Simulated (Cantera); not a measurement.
An isothermal, constant-pressure homogeneous reactor starts with C₂H₆ : O₂ : N₂ = 0.02 : 0.003 : 1 (molar parts), at 1248 K and 1.00 bar.

Detailed kinetics in Cantera: GRI-Mech 3.0 (53 species, 325 reactions). GRI-Mech 3.0 stops at C3 and has no aromatics, soot or wall deposition, so with more carbon than oxygen in the feed, carbon stays in small species such as C2H2 where larger ones or solid carbon would form.

x: mole fraction; the columns are a selection and need not sum to one.

```tsv
t (s)	x C₂H₆	x O₂	x C₂H₂	x C₂H	x NO	x HO₂	x CH₃
1.00e-6	0.0196	0.00293	<1e-12	<1e-12	<1e-12	<1e-12	1.41e-7
4.27e-6	0.0196	0.00293	<1e-12	<1e-12	<1e-12	4.50e-11	5.97e-7
1.82e-5	0.0195	0.00293	<1e-12	<1e-12	<1e-12	…	…
7.77e-5	0.0195	0.00293	5.50e-11	<1e-12	<1e-12	1.72e-7	9.14e-6
0.000331	0.0193	0.00292	8.95e-8	<1e-12	<1e-12	3.93e-6	2.22e-5
0.00141	…	0.00280	…	5.49e-12	1.44e-11	…	…
0.00603	0.00710	0.00185	0.000522	1.26e-10	1.56e-10	3.80e-6	3.85e-5
0.0257	0.000256	0.000180	0.00452	1.56e-10	4.30e-10	1.36e-7	8.80e-6
0.110	2.75e-5	2.55e-5	0.00770	5.50e-11	3.43e-10	9.33e-9	1.79e-6
0.469	1.12e-5	3.00e-6	0.0103	2.89e-11	3.20e-10	5.56e-10	7.12e-7
2.00	5.69e-6	4.62e-8	0.0123	2.23e-11	2.93e-10	5.44e-12	4.69e-7
```

What belongs in the gaps?


- 1.82e-5, x HO₂: 2.79e-9
- 1.82e-5, x CH₃: 2.47e-6
- 0.00141, x C₂H₆: 0.0170
- 0.00141, x C₂H₂: 1.37e-5
- 0.00141, x HO₂: 5.93e-6
- 0.00141, x CH₃: 3.20e-5
